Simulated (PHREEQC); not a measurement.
PHREEQC input (ion-association model, phreeqc.dat):

```
SOLUTION 1
  temp 25
  units mol/kgw
  pH 7 charge
  Cl 0.082
  Ca 0.041
  P 0.00053
  Na 0.00106
  S(6) 0.0008
  Mg 0.0008
END
```

Output (species under 1e-10 mol/kgw left out):

```
Initial solution 1.

-----------------------------Solution composition------------------------------

	Elements           Molality       Moles

	Ca                4.100e-02   4.100e-02
	Cl                8.200e-02   8.200e-02
	Mg                8.000e-04   8.000e-04
	Na                1.060e-03   1.060e-03
	P                 5.300e-04   5.300e-04
	S(6)              8.000e-04   8.000e-04

----------------------------Description of solution----------------------------

                                       pH  =   7.524      Charge balance
                                       pe  =   4.000
    Specific Conductance (µS/cm,  25°C)  = 8507
                        Density (g/cm³)  =   1.00095
                               Volume (L)  =   1.00377
                        Activity of water  =   0.998
                 Ionic strength (mol/kgw)  =   1.247e-01
                       Mass of water (kg)  =   1.000e+00
                 Total alkalinity (eq/kg)  =   5.300e-04
                       Temperature (°C)  =  25.00
                  Electrical balance (eq)  =   8.706e-13
 Percent error, 100*(Cat-|An|)/(Cat+|An|)  =   0.00
                               Iterations  =  10
                                  Total H  = 1.110130e+02
                                  Total O  = 5.551154e+01

----------------------------Distribution of species----------------------------

                                               Log       Log       Log    mole V
   Species          Molality    Activity  Molality  Activity     Gamma  cm³/mol

   OH-             4.534e-07   3.376e-07    -6.343    -6.472    -0.128     -3.67
   H+              3.665e-08   2.992e-08    -7.436    -7.524    -0.088      0.00
   H2O             5.551e+01   9.979e-01     1.744    -0.001     0.000     18.07
Ca            4.100e-02
   Ca+2            4.026e-02   1.477e-02    -1.395    -1.831    -0.435    -17.37
   CaSO4           3.702e-04   3.809e-04    -3.432    -3.419     0.012      7.50
   CaHPO4          3.295e-04   3.391e-04    -3.482    -3.470     0.012     (0)
   CaPO4-          3.461e-05   2.682e-05    -4.461    -4.572    -0.111     (0)
   CaH2PO4+        9.841e-06   7.626e-06    -5.007    -5.118    -0.111     (0)
   CaOH+           1.063e-07   8.177e-08    -6.973    -7.087    -0.114     (0)
Cl            8.200e-02
   Cl-             8.200e-02   6.154e-02    -1.086    -1.211    -0.125     18.37
Mg            8.000e-04
   Mg+2            7.798e-04   3.000e-04    -3.108    -3.523    -0.415    -21.07
   MgSO4           9.909e-06   1.020e-05    -5.004    -4.991     0.012      5.84
   MgHPO4          9.048e-06   9.311e-06    -5.043    -5.031     0.012     (0)
   MgPO4-          9.481e-07   7.347e-07    -6.023    -6.134    -0.111     (0)
   MgH2PO4+        2.545e-07   1.972e-07    -6.594    -6.705    -0.111     (0)
   MgOH+           4.602e-08   3.633e-08    -7.337    -7.440    -0.103     (0)
Na            1.060e-03
   Na+             1.059e-03   8.183e-04    -2.975    -3.087    -0.112     -1.05
   NaSO4-          7.675e-07   5.948e-07    -6.115    -6.226    -0.111     16.66
   NaHPO4-         8.622e-08   6.681e-08    -7.064    -7.175    -0.111     42.46
P             5.300e-04
   CaHPO4          3.295e-04   3.391e-04    -3.482    -3.470     0.012     (0)
   HPO4-2          1.196e-04   4.187e-05    -3.922    -4.378    -0.456      7.92
   CaPO4-          3.461e-05   2.682e-05    -4.461    -4.572    -0.111     (0)
   H2PO4-          2.604e-05   2.018e-05    -4.584    -4.695    -0.111     33.65
   CaH2PO4+        9.841e-06   7.626e-06    -5.007    -5.118    -0.111     (0)
   MgHPO4          9.048e-06   9.311e-06    -5.043    -5.031     0.012     (0)
   MgPO4-          9.481e-07   7.347e-07    -6.023    -6.134    -0.111     (0)
   MgH2PO4+        2.545e-07   1.972e-07    -6.594    -6.705    -0.111     (0)
   NaHPO4-         8.622e-08   6.681e-08    -7.064    -7.175    -0.111     42.46
   PO4-3           8.077e-09   6.310e-10    -8.093    -9.200    -1.107    -20.63
S(6)          8.000e-04
   SO4-2           4.192e-04   1.450e-04    -3.378    -3.839    -0.461     15.73
   CaSO4           3.702e-04   3.809e-04    -3.432    -3.419     0.012      7.50
   MgSO4           9.909e-06   1.020e-05    -5.004    -4.991     0.012      5.84
   NaSO4-          7.675e-07   5.948e-07    -6.115    -6.226    -0.111     16.66
   HSO4-           5.485e-10   4.218e-10    -9.261    -9.375    -0.114     40.57

------------------------------Saturation indices-------------------------------

  Phase               SI** log IAP   log K(298 K,   1 atm)

  Gypsum           -1.09     -5.67   -4.58  CaSO4:2H2O
  H2(g)           -23.10    -26.20   -3.10  H2
  H2O(g)           -1.50     -0.00    1.50  H2O
  Halite           -5.87     -4.30    1.57  NaCl
  Hydroxyapatite   11.23      7.81   -3.42  Ca5(PO4)3OH
  O2(g)           -37.09    -39.99   -2.89  O2

**For a gas, SI = log10(fugacity). Fugacity = pressure * phi / 1 atm.
  For ideal gases, phi = 1.
```

No solid was allowed to form. Saturation is exceeded, for instance for Hydroxyapatite; the values hold only as long as no solid forms. Rows of some solids may be left out of the saturation table. The pe isn't typed and stays at its default of 4, so the indices of metals, sulfur and redox gases mean little.
